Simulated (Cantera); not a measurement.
Cantera with NASA thermochemical tables; ideal gases at 1 bar, condensed phases pure. Values are per mole of reaction as written; species without (g) are pure solids or liquids, kept so even where they would boil at 1 bar.

H2(g) + 2 BN + 6 O(g) ⇌ 2 HBO2(g) + 2 NO(g)

```tsv
T (K)	ΔH° (kJ)	ΔS° (J/K)	ΔG° (kJ)	log10 K
1523	-1988.0	-305.0	-1523.5	52.25
1598	___	___	___	___
1673	-1993.3	-308.3	-1477.5	46.13
1748	___	___	___	___
1823	-1998.4	-311.2	-1431.0	41.00
1898	-2000.8	-312.5	-1407.7	38.74
```

**Question.** What belongs in the gaps?

**Answer.** 
- 1598, ΔH° (kJ): -1990.7
- 1598, ΔS° (J/K): -306.7
- 1598, ΔG° (kJ): -1500.6
- 1598, log10 K: 49.05
- 1748, ΔH° (kJ): -1995.9
- 1748, ΔS° (J/K): -309.8
- 1748, ΔG° (kJ): -1454.3
- 1748, log10 K: 43.46
